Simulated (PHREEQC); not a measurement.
0.34 mol of Quartz (SiO2) reacts with 1 kg of water at 25 °C by the database's rate law, with 1.6 m² per mol, salt factor 1. Oxygen alone is held at its pressure in air (log pO2 = -0.68). No CO2 enters from the air. Nothing may precipitate in this run.

All values are PHREEQC results (ion-association model, phreeqc.dat), not measurements.

Predict SI of Quartz at time (s) = 2390000, 3.79e7, 3.79e8.


```tsv
time (s)	SI of Quartz
2390000	-3.60
3.79e7	-2.40
3.79e8	-1.41
```
